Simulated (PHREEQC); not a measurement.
PHREEQC input (ion-association model, phreeqc.dat):

```
SOLUTION 1
  temp 25
  units mol/kgw
  pH 7 charge
  S(6) 0.1751
  Al 0.0034
END
```

Output (species under 1e-10 mol/kgw left out):

```
Initial solution 1.

-----------------------------Solution composition------------------------------

	Elements           Molality       Moles

	Al                3.400e-03   3.400e-03
	S(6)              1.751e-01   1.751e-01

----------------------------Description of solution----------------------------

                                       pH  =   0.813      Charge balance
                                       pe  =   4.000
    Specific Conductance (µS/cm,  25°C)  = 61144
                        Density (g/cm³)  =   1.00789
                               Volume (L)  =   1.00930
                        Activity of water  =   0.994
                 Ionic strength (mol/kgw)  =   2.258e-01
                       Mass of water (kg)  =   1.000e+00
                 Total alkalinity (eq/kg)  =  -3.400e-01
                       Temperature (°C)  =  25.00
                  Electrical balance (eq)  =   2.232e-11
 Percent error, 100*(Cat-|An|)/(Cat+|An|)  =   0.00
                               Iterations  =  15
                                  Total H  = 1.113524e+02
                                  Total O  = 5.620662e+01

----------------------------Distribution of species----------------------------

                                               Log       Log       Log    mole V
   Species          Molality    Activity  Molality  Activity     Gamma  cm³/mol

   H+              1.940e-01   1.539e-01    -0.712    -0.813    -0.101      0.00
   H2O             5.551e+01   9.937e-01     1.744    -0.003     0.000     18.07
Al            3.400e-03
   AlSO4+          2.243e-03   1.616e-03    -2.649    -2.791    -0.142     (0)
   Al+3            5.704e-04   7.066e-05    -3.244    -4.151    -0.907    -40.77
   Al(SO4)2-       5.132e-04   3.698e-04    -3.290    -3.432    -0.142     (0)
   AlHSO4+2        7.285e-05   2.205e-05    -4.138    -4.657    -0.519     (0)
   AlOH+2          1.522e-08   4.533e-09    -7.818    -8.344    -0.526    -26.90
S(6)          1.751e-01
   HSO4-           1.459e-01   1.082e-01    -0.836    -0.966    -0.130     40.68
   SO4-2           2.587e-02   7.234e-03    -1.587    -2.141    -0.554     16.19
   AlSO4+          2.243e-03   1.616e-03    -2.649    -2.791    -0.142     (0)
   Al(SO4)2-       5.132e-04   3.698e-04    -3.290    -3.432    -0.142     (0)
   AlHSO4+2        7.285e-05   2.205e-05    -4.138    -4.657    -0.519     (0)

------------------------------Saturation indices-------------------------------

  Phase               SI** log IAP   log K(298 K,   1 atm)

  Al(OH)3(a)      -12.52     -1.72   10.80  Al(OH)3
  Gibbsite         -9.83     -1.72    8.11  Al(OH)3
  H2(g)            -9.67    -12.78   -3.10  H2
  H2O(g)           -1.51     -0.00    1.50  H2O
  O2(g)           -63.94    -66.83   -2.89  O2

**For a gas, SI = log10(fugacity). Fugacity = pressure * phi / 1 atm.
  For ideal gases, phi = 1.
```

No solid was allowed to form. Complexes and solids missing from the database can't appear. Rows of some solids may be left out of the saturation table. The pe isn't typed and stays at its default of 4, so the indices of metals, sulfur and redox gases mean little.
